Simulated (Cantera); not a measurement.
Charge: 1 mol CHF3, at 10.0 mbar.

Points: T (K) = 2000, 2500, 3000, 3500, 4000, 4500, 5000.

Cantera's Mixture.equilibrate('TP', solver="vcs", rtol=1e-11, max_steps=5000) on the NASA tables stopped like this:

```
T = 2000 K  P = 1000 Pa  gas = 1.579 mol
   x: HF 6.334e-01  CF4 2.782e-01  CF2 5.880e-02  F 2.594e-02  CF3 3.517e-03
   condensed (mol): C(gr) 0.4623
ERROR: FAILURE its = 5001!

*******************************************************************************
CanteraError thrown by MultiPhase::equilibrate:
VCS solver failed. Return code: -1
*******************************************************************************
```

### Question
What got this run through?

### Answer
Several could match; the one computed here: The failure is numerical, not chemical. The same input converged with solver="gibbs", rtol=1e-10, max_steps=50000, and the result passed a check of the equilibrium conditions:
```
T = 2000 K  P = 1000 Pa  gas = 1.579 mol
   x: HF 6.334e-01  CF4 2.782e-01  CF2 5.880e-02  F 2.594e-02  CF3 3.517e-03
   condensed (mol): C(gr) 0.4623
T = 2500 K  P = 1000 Pa  gas = 2.506 mol
   x: F 4.001e-01  HF 3.989e-01  CF2 1.820e-01  CF 1.306e-02  CF4 3.709e-03  CF3 2.036e-03
   condensed (mol): C(gr) 0.4962
T = 3000 K  P = 1000 Pa  gas = 3.094 mol
   x: F 5.540e-01  HF 3.143e-01  CF 6.410e-02  C3 3.120e-02  CF2 1.856e-02  H 8.754e-03  C 5.068e-03  C2 3.169e-03
   condensed (mol): C(gr) 0.4085
T = 3500 K  P = 1000 Pa  gas = 3.93 mol
   x: F 5.841e-01  HF 1.403e-01  H 1.129e-01  C 6.899e-02  CF 3.774e-02  C3 3.663e-02  C2 1.767e-02
   condensed (mol): none
T = 4000 K  P = 1000 Pa  gas = 4.809 mol
   x: F 5.965e-01  H 1.892e-01  C 1.765e-01  HF 1.834e-02  CF 8.902e-03  C2 8.320e-03  C3 1.921e-03
   condensed (mol): none
T = 4500 K  P = 1000 Pa  gas = 4.973 mol
   x: F 5.992e-01  H 1.984e-01  C 1.967e-01  HF 2.595e-03  CF 1.524e-03  C2 1.332e-03
   condensed (mol): none
T = 5000 K  P = 1000 Pa  gas = 4.996 mol
   x: F 5.997e-01  H 1.996e-01  C 1.990e-01
   condensed (mol): none
```

The gas is ideal and each condensed phase is pure. Gases not in the tables: C2F6 and larger saturated fluorocarbons.
